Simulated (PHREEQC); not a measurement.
Part of a PHREEQC output (ion-association model, phreeqc.dat) (species under 1e-09 mol/kgw left out):

```
Initial solution 1.

-----------------------------Solution composition------------------------------

	Elements           Molality       Moles

	Cl                3.250e-03   3.250e-03
	K                 4.500e-04   4.500e-04
	Zn                1.400e-03   1.400e-03

----------------------------Description of solution----------------------------

                                       pH  =   5.458      Charge balance
                                       pe  =   4.000
    Specific Conductance (µS/cm,  60°C)  = 757
                        Density (g/cm³)  =   0.98339
                               Volume (L)  =   1.01712
                        Activity of water  =   1.000
                 Ionic strength (mol/kgw)  =   4.577e-03
                       Mass of water (kg)  =   1.000e+00
                 Total alkalinity (eq/kg)  =   2.494e-14
                       Temperature (°C)  =  60.00
                  Electrical balance (eq)  =   3.146e-13
 Percent error, 100*(Cat-|An|)/(Cat+|An|)  =   0.00
                               Iterations  =   6
                                  Total H  = 1.110124e+02
                                  Total O  = 5.550622e+01

----------------------------Distribution of species----------------------------

                                               Log       Log       Log    mole V
   Species          Molality    Activity  Molality  Activity     Gamma  cm³/mol

   H+              3.736e-06   3.481e-06    -5.428    -5.458    -0.031      0.00
   OH-             3.000e-08   2.773e-08    -7.523    -7.557    -0.034     -3.90
   H2O             5.551e+01   9.999e-01     1.744    -0.000     0.000     18.32
Cl            3.250e-03
   Cl-             3.215e-03   2.973e-03    -2.493    -2.527    -0.034     18.10
   ZnCl+           3.453e-05   3.194e-05    -4.462    -4.496    -0.034      8.96
   ZnCl2           1.127e-07   1.128e-07    -6.948    -6.948     0.000     56.45
   ZnOHCl          2.833e-08   2.836e-08    -7.548    -7.547     0.000     (0)
K             4.500e-04
   K+              4.500e-04   4.160e-04    -3.347    -3.381    -0.034      9.77
Zn            1.400e-03
   Zn+2            1.362e-03   1.003e-03    -2.866    -2.999    -0.133    -27.32
   ZnCl+           3.453e-05   3.194e-05    -4.462    -4.496    -0.034      8.96
   ZnOH+           3.676e-06   3.400e-06    -5.435    -5.469    -0.034     (0)
   ZnCl2           1.127e-07   1.128e-07    -6.948    -6.948     0.000     56.45
   ZnOHCl          2.833e-08   2.836e-08    -7.548    -7.547     0.000     (0)
   Zn(OH)2         1.041e-09   1.042e-09    -8.983    -8.982     0.000     (0)

------------------------------Saturation indices-------------------------------

  Phase               SI** log IAP   log K(333 K,   1 atm)

  H2(g)           -19.06    -22.20   -3.14  H2
  H2O(g)           -0.71     -0.00    0.71  H2O
  O2(g)           -34.80    -37.87   -3.06  O2
  Sylvite          -6.96     -5.91    1.06  KCl
  Zn(OH)2(e)       -3.58      7.92   11.50  Zn(OH)2

**For a gas, SI = log10(fugacity). Fugacity = pressure * phi / 1 atm.
  For ideal gases, phi = 1.
```

### Question
What share of the Zn does its main species hold, and what mean charge does dissolved Zn carry?

### Answer
Zn+2 holds 97 % of the Zn; over all its species the charge per Zn is 1.97.

This is a speciation only: nothing precipitates in the calculation. Away from 25 °C the constants follow the database's enthalpies or fits; those with neither stay at their 25 °C values. Rows of some solids may be left out of the saturation table. The pe isn't typed and stays at its default of 4, so the indices of metals, sulfur and redox gases mean little. Solids whose constants lack an enthalpy keep their 25 °C log K in the table.
